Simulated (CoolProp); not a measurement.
The fluid at 298.15 K and 0.176 MPa flows at 0.21 m/s in a round tube of 2 mm bore and 15 µm roughness, fully developed (64/Re and Nu = 3.66 if laminar; Colebrook and Gnielinski if turbulent). The same conditions are run with several fluids, on thermodynamics alone (safety and materials aside).

Values from CoolProp's reference Helmholtz-energy equation of state of each fluid (R1234yf: Lemmon 2022; propylene: Lemmon 2013; C3F8 (R218): Lemmon 2006; R13: Platzer 1990). The equations of Platzer and Polt are older, rougher fits.

### Question
Rank R1234yf, propylene, C3F8 (R218), R13 by Reynolds number, highest first.

### Answer
C3F8 (R218) (474), R1234yf (286), R13 (220), propylene (150)

| fluid | Darcy friction factor | pressure drop (Pa/m) | heat-transfer coefficient (W/(m² K)) | mass flow (kg/h) |
|---|---|---|---|---|
| R1234yf | 0.224 | 20.8 | 25.3 | 0.0200 |
| propylene | 0.425 | 14.4 | 31.4 | 0.00728 |
| C3F8 (R218) | 0.135 | 20.7 | 22.8 | 0.0329 |
| R13 | 0.290 | 24.1 | 22.6 | 0.0179 |

Transport values come from each fluid's own correlations; those of R1234yf, propylene, C3F8 (R218), R13 are estimates that may be off by 10 % or more.
